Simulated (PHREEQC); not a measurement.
PHREEQC input (ion-association model, phreeqc.dat):

```
SOLUTION 1
  temp 20
  units mmol/kgw
  pH 7 charge
  Cl 2
  S(6) 1.5
  Cu(2) 1.5
END
```

Output:

```
Initial solution 1.

-----------------------------Solution composition------------------------------

	Elements           Molality       Moles

	Cl                2.000e-03   2.000e-03
	Cu(2)             1.500e-03   1.500e-03
	S(6)              1.500e-03   1.500e-03

----------------------------Description of solution----------------------------

                                       pH  =   2.764      Charge balance
                                       pe  =   4.000
    Specific Conductance (µS/cm,  20°C)  = 945
                        Density (g/cm³)  =   0.99849
                               Volume (L)  =   1.00183
                        Activity of water  =   1.000
                 Ionic strength (mol/kgw)  =   7.074e-03
                       Mass of water (kg)  =   1.000e+00
                 Total alkalinity (eq/kg)  =  -2.000e-03
                       Temperature (°C)  =  20.00
                  Electrical balance (eq)  =  -1.301e-18
 Percent error, 100*(Cat-|An|)/(Cat+|An|)  =  -0.00
                               Iterations  =   9
                                  Total H  = 1.110144e+02
                                  Total O  = 5.551222e+01

----------------------------Distribution of species----------------------------

                                               Log       Log       Log    mole V
   Species          Molality    Activity  Molality  Activity     Gamma  cm³/mol

   H+              1.860e-03   1.720e-03    -2.730    -2.764    -0.034      0.00
   OH-             4.351e-12   3.979e-12   -11.361   -11.400    -0.039     -4.28
   H2O             5.551e+01   9.999e-01     1.744    -0.000     0.000     18.05
Cl            2.000e-03
   Cl-             1.996e-03   1.826e-03    -2.700    -2.738    -0.039     17.95
   CuCl+           3.996e-06   3.659e-06    -5.398    -5.437    -0.038      2.07
   CuCl2           3.391e-09   3.397e-09    -8.470    -8.469     0.001     24.79
   CuCl3-          2.197e-14   2.012e-14   -13.658   -13.696    -0.038     (0)
   CuCl4-2         2.310e-19   1.637e-19   -18.636   -18.786    -0.150     (0)
Cu(2)         1.500e-03
   Cu+2            1.336e-03   9.547e-04    -2.874    -3.020    -0.146    -26.41
   CuSO4           1.598e-04   1.600e-04    -3.796    -3.796     0.001     12.42
   CuCl+           3.996e-06   3.659e-06    -5.398    -5.437    -0.038      2.07
   CuOH+           6.062e-09   5.550e-09    -8.217    -8.256    -0.038     (0)
   CuCl2           3.391e-09   3.397e-09    -8.470    -8.469     0.001     24.79
   Cu2(OH)2+2      1.156e-11   8.135e-12   -10.937   -11.090    -0.153     (0)
   Cu(OH)2         6.730e-12   6.741e-12   -11.172   -11.171     0.001     (0)
   CuCl3-          2.197e-14   2.012e-14   -13.658   -13.696    -0.038     (0)
   CuCl4-2         2.310e-19   1.637e-19   -18.636   -18.786    -0.150     (0)
   Cu(OH)3-        2.578e-22   2.361e-22   -21.589   -21.627    -0.038     (0)
   Cu(OH)4-2       3.892e-32   2.739e-32   -31.410   -31.562    -0.153     (0)
H(0)          4.399e-17
   H2              2.200e-17   2.203e-17   -16.658   -16.657     0.001     28.61
O(0)          0.000e+00
   O2              0.000e+00   0.000e+00   -60.708   -60.707     0.001     29.98
S(6)          1.500e-03
   SO4-2           1.201e-03   8.504e-04    -2.921    -3.070    -0.150     13.99
   CuSO4           1.598e-04   1.600e-04    -3.796    -3.796     0.001     12.42
   HSO4-           1.395e-04   1.278e-04    -3.855    -3.893    -0.038     39.95

------------------------------Saturation indices-------------------------------

  Phase               SI** log IAP   log K(293 K,   1 atm)

  H2(g)           -13.57    -16.66   -3.09  H2
  H2O(g)           -1.63     -0.00    1.63  H2O
  O2(g)           -57.85    -60.71   -2.85  O2

**For a gas, SI = log10(fugacity). Fugacity = pressure * phi / 1 atm.
  For ideal gases, phi = 1.
```

No solid was allowed to form. Rows of some solids may be left out of the saturation table. The pe isn't typed and stays at its default of 4, so the indices of metals, sulfur and redox gases mean little.
